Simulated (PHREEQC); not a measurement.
1.4 g of hydrous ferric oxide (600 m²/g; 0.2 weak and 0.005 strong sites per Fe, Dzombak-Morel constants, diffuse double layer) in 1 kg of water with 0.3 mol/kgw of an inert sodium salt and 3.4e-05 mol/kgw MgCl2 and 1.5e-05 mol/kgw CdCl2, at 25 °C; the pH is set by adding NaOH or the inert anion's acid. Oxygen is held at 0.21 atm. No CO2 enters from the air. No solid was allowed to form.

Equilibrium calculation in PHREEQC: ion-association model, wateq4f.dat.

```json
[
 {"pH": "3", "Mg sorbed (%)": "0.0", "Cd sorbed (%)": "0.0", "surface charge σ (C/m²)": "0.368", "surface potential ψ (mV)": "125"},
 {"pH": "3.75", "Mg sorbed (%)": "0.0", "Cd sorbed (%)": "0.0", "surface charge σ (C/m²)": "?", "surface potential ψ (mV)": "124"},
 {"pH": "4.5", "Mg sorbed (%)": "0.0", "Cd sorbed (%)": "0.3", "surface charge σ (C/m²)": "0.319", "surface potential ψ (mV)": "118"},
 {"pH": "5.25", "Mg sorbed (%)": "0.0", "Cd sorbed (%)": "?", "surface charge σ (C/m²)": "0.240", "surface potential ψ (mV)": "?"},
 {"pH": "6", "Mg sorbed (%)": "0.1", "Cd sorbed (%)": "57.4", "surface charge σ (C/m²)": "0.154", "surface potential ψ (mV)": "83"},
 {"pH": "6.75", "Mg sorbed (%)": "1.1", "Cd sorbed (%)": "96.1", "surface charge σ (C/m²)": "?", "surface potential ψ (mV)": "56"},
 {"pH": "7.5", "Mg sorbed (%)": "17.5", "Cd sorbed (%)": "99.8", "surface charge σ (C/m²)": "?", "surface potential ψ (mV)": "26"},
 {"pH": "8.25", "Mg sorbed (%)": "?", "Cd sorbed (%)": "100.0", "surface charge σ (C/m²)": "-0.006", "surface potential ψ (mV)": "-5"},
 {"pH": "9", "Mg sorbed (%)": "98.7", "Cd sorbed (%)": "100.0", "surface charge σ (C/m²)": "-0.049", "surface potential ψ (mV)": "-36"}
]
```

Task: What belongs in the gaps?

Result: 
- 3.75, surface charge σ (C/m²): 0.358
- 5.25, Cd sorbed (%): 6.6
- 5.25, surface potential ψ (mV): 104
- 6.75, surface charge σ (C/m²): 0.085
- 7.5, surface charge σ (C/m²): 0.035
- 8.25, Mg sorbed (%): 80.3

The oxide is taken as insoluble; below pH 4 it would dissolve.
